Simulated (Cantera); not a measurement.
A Cantera script and what it prints.

```python
import numpy as np
import cantera as ct

gas_names = """
    C CH CH2 CH3 CH2OH CH3O CH4 CH3OH CN CO CO2 COOH C2 C2H CHCO,ketyl C2H2,acetylene C2H2,vinylidene
    CH2CO,ketene C2H3,vinyl CH3CN CH3CO,acetyl C2H4 C2H4O,ethylen CH3CHO,ethanal CH3COOH (HCOOH)2 C2H5
    C2H6 CH3OCH3 C2H5OH CCN CNC C2N2 C2O C3 C3H3,propargyl C3H4,allene C3H4,propyne C3H4,cyclo-
    C3H5,allyl C3H6,propylene C3H6,cyclo- C3H6O C3H7,n-propyl C3H7,i-propyl C3H8 C3H8O,1propanol
    C3H8O,2propanol C3O2 C4 C4H2 C4H4,1,3-cyclo- C4H6,butadiene C4H6,2-butyne C4H6,cyclo- C4H8,1-butene
    C4H8,cis2-buten C4H8,tr2-butene C4H8,isobutene C4H8,cyclo- (CH3COOH)2 C4H9,n-butyl C4H9,i-butyl
    C4H9,s-butyl C4H9,t-butyl C4H10,isobutane C4H10,n-butane C4N2 C5 C5H6,1,3cyclo- C5H8,cyclo-
    C5H10,1-pentene C5H10,cyclo- C5H11,pentyl C5H11,t-pentyl C5H12,n-pentane C5H12,i-pentane
    CH3C(CH3)2CH3 C6H2 C6H5,phenyl C6H5O,phenoxy C6H6 C6H5OH,phenol C6H10,cyclo- C6H12,1-hexene
    C6H12,cyclo- C6H13,n-hexyl C7H7,benzyl C7H8 C7H8O,cresol C7H14,1-heptene C7H15,n-heptyl
    C7H16,n-heptane C8H8,styrene C8H10,ethylbenz C8H16,1-octene C8H17,n-octyl C8H18,isooctane
    C8H18,n-octane C9H19,n-nonyl C10H8,naphthale C10H21,n-decyl C12H9,o-bipheny C12H10,bipheny H HCN HCO
    HCCN HNC HNCO HNO HNO2 HNO3 HO2 H2 HCHO,formaldehy HCOOH H2O H2O2 N NCO NH NH2 NH3 NH2OH NO NO2 NO3
    N2 N2H2 N2H4 N2O O OH O2 O3 Ti TiO TiO2
""".split()
cond_names = """
    C(gr) C6H6(L) C7H8(L) C8H18(L),n-octa H2O(s) H2O(L) Ti(a) Ti(b) Ti(L) TiC(s) TiC(L) TiN(s) TiN(L)
    TiO(a) TiO(b) TiO(L) TiO2(ru) TiO2(L) Ti2O3(a) Ti2O3(b) Ti2O3(L) Ti3O5(a) Ti3O5(b) Ti3O5(L) Ti4O7(s)
    Ti4O7(L)
""".split()


def load(file, names, dense=False):
    # The tables refer to 1 bar. Condensed volumes are neglected.
    table = {s.name: s for s in ct.Species.list_from_file(file)}
    out = []
    for n in names:
        d = dict(table[n].input_data)
        d["thermo"] = dict(d["thermo"], **{"reference-pressure": 1e5})
        if dense:
            d["equation-of-state"] = {"model": "constant-volume", "density": "1e6 g/cm^3"}
        out.append(ct.Species.from_dict(d))
    return out


gas = ct.Solution(thermo="ideal-gas", species=load("nasa_gas.yaml", gas_names))
cond = {s.name: ct.Solution(thermo="fixed-stoichiometry", species=[s], name=s.name)
        for s in load("nasa_condensed.yaml", cond_names, dense=True)}
atoms = {
    'Ti(OiPr)4': {'Ti': 1, 'C': 12, 'H': 28, 'O': 4},
    'H2': {'H': 2},
    'N2': {'N': 2},
}
top_T = {'C(gr)': 4500}  # K; cautious upper limits of use, not melting points


def equilibrate(T, P, feed):
    n = {}
    for name, mol in feed.items():
        for a, k in atoms[name].items():
            n[a] = n.get(a, 0.0) + k * mol
    gas.TPX = T, P, n
    mass = sum(n.values()) * gas.mean_molecular_weight
    gas.equilibrate("TP")
    valid = [c for c in cond.values() if c.min_temp <= T <= top_T.get(c.name, c.max_temp)]
    mix = ct.Mixture([(gas, mass / gas.mean_molecular_weight)] + [(c, 0.0) for c in valid])
    mix.T, mix.P = T, P
    mix.equilibrate("TP", solver="vcs", rtol=1e-11, max_steps=5000)
    return mix


results = []
feed = {'Ti(OiPr)4': 1, 'H2': 2.6, 'N2': 21}  # mol
T = 1223  # K
P = 44000  # Pa
mix = equilibrate(T, P, feed)
results.append((T, P, feed, dict(zip(mix.species_names, mix.species_moles))))
x = sorted(zip(gas.X, gas.species_names), reverse=True)
print(f"T = {T:g} K  P = {P:g} Pa  gas = {mix.phase_moles(0):.4g} mol")
print("   x: " + "  ".join(f"{s} {v:.3e}" for v, s in x if v > 1e-05))
print("   condensed (mol): " + ("  ".join(f"{mix.phase(i).name} {mix.phase_moles(i):.4g}"
      for i in range(1, mix.n_phases) if mix.phase_moles(i) > 1e-12) or "none"))
```

Result:

```
T = 1223 K  P = 44000 Pa  gas = 40.2 mol
   x: N2 5.183e-01  H2 4.106e-01  CO 6.969e-02  CH4 9.886e-04  H2O 2.530e-04  HCN 4.415e-05  CO2 2.940e-05  NH3 1.434e-05
   condensed (mol): C(gr) 9.156  TiN(s) 0.3223  Ti4O7(s) 0.1694
```

These are equilibrium values from Cantera (NASA tables, ideal gas, pure condensed phases), not measurements of a reactor. The feed counts by its element totals alone. Mutual solubility and eutectic melting of coexisting phases are not modelled. TiN: taken at fixed stoichiometry. Condensed phases not in the tables: Magnéli phases beyond Ti4O7.
